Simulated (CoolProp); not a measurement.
A single-stage vapour-compression cycle with the fluid: evaporating at 270.15 K (dew point), condensing at 309.15 K (bubble point), superheat 8 K, subcooling 8 K, compressor efficiency 0.75, no pressure losses. The same conditions are run with several fluids, on thermodynamics alone (safety and materials aside).

Computed with CoolProp (reference Helmholtz-energy equation of state of each fluid (R123: Younglove 1994; R404A: Lemmon 2003; isobutene: Lemmon 2005; chloromethane (R40): Thol 2014; CF3OCH3 (HFE-143m): Akasaka 2012; R236EA: Rui 2013)). Blends and air are pseudo-pure fits.

| fluid | cooling COP | pressure ratio | discharge temperature (K) | refrigerating effect (kJ/kg) | volumetric capacity (kJ/m³) |
|---|---|---|---|---|---|
| R123 | 4.80 | 4.75 | 329.0 | 157 | 299 |
| R404A | ___ | 3.05 | 327.7 | 131 | ___ |
| isobutene | 4.73 | 3.55 | 326.8 | 328 | 984 |
| chloromethane (R40) | 4.60 | 3.37 | 375.8 | 363 | 1950 |
| CF3OCH3 (HFE-143m) | 4.59 | ___ | 325.9 | 163 | 1760 |
| R236EA | 4.66 | 4.33 | 317.4 | 138 | 642 |

Question: Fill in the missing entries.

Answer: 
- R404A, cooling COP: 4.26
- R404A, volumetric capacity (kJ/m³): 3460
- CF3OCH3 (HFE-143m), pressure ratio: 3.40
